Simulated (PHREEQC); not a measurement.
Part of a PHREEQC output (ion-association model, phreeqc.dat) (species under 1e-09 mol/kgw left out):

```
Initial solution 1.

-----------------------------Solution composition------------------------------

	Elements           Molality       Moles

	F                 5.720e-02   5.720e-02
	N(-3)             5.500e-02   5.500e-02

----------------------------Description of solution----------------------------

                                       pH  =   4.560      Charge balance
                                       pe  =   4.000
    Specific Conductance (µS/cm,  25°C)  = 6145
                        Density (g/cm³)  =   0.99816
                               Volume (L)  =   1.00393
                        Activity of water  =   0.998
                 Ionic strength (mol/kgw)  =   5.503e-02
                       Mass of water (kg)  =   1.000e+00
                 Total alkalinity (eq/kg)  =  -2.200e-03
                       Temperature (°C)  =  25.00
                  Electrical balance (eq)  =  -1.349e-14
 Percent error, 100*(Cat-|An|)/(Cat+|An|)  =  -0.00
                               Iterations  =   6
                                  Total H  = 1.112346e+02
                                  Total O  = 5.550622e+01

----------------------------Distribution of species----------------------------

                                               Log       Log       Log    mole V
   Species          Molality    Activity  Molality  Activity     Gamma  cm³/mol

   H+              3.238e-05   2.752e-05    -4.490    -4.560    -0.071      0.00
   H2O             5.551e+01   9.981e-01     1.744    -0.001     0.000     18.07
F             5.720e-02
   F-              5.466e-02   4.400e-02    -1.262    -1.357    -0.094     -1.12
   HF              1.793e-03   1.816e-03    -2.746    -2.741     0.006     12.50
   HF2-            3.758e-04   3.065e-04    -3.425    -3.514    -0.088     22.25
N(-3)         5.500e-02
   NH4+            5.500e-02   4.366e-02    -1.260    -1.360    -0.100     18.12
   NH3             8.927e-07   9.041e-07    -6.049    -6.044     0.006     24.42

------------------------------Saturation indices-------------------------------

  Phase               SI** log IAP   log K(298 K,   1 atm)

  H2(g)           -17.17    -20.27   -3.10  H2
  H2O(g)           -1.50     -0.00    1.50  H2O
  NH3(g)           -7.84     -6.04    1.80  NH3
  O2(g)           -48.95    -51.84   -2.89  O2

**For a gas, SI = log10(fugacity). Fugacity = pressure * phi / 1 atm.
  For ideal gases, phi = 1.
```

### Question
What share of the F does its main species hold, and what mean charge does dissolved F carry?

### Answer
F- holds 96 % of the F; over all its species the charge per F is -0.96.

This is a speciation only: nothing precipitates in the calculation. Species that the database lacks are ignored. Rows of some solids may be left out of the saturation table. The pe isn't typed and stays at its default of 4, so the indices of metals, sulfur and redox gases mean little.
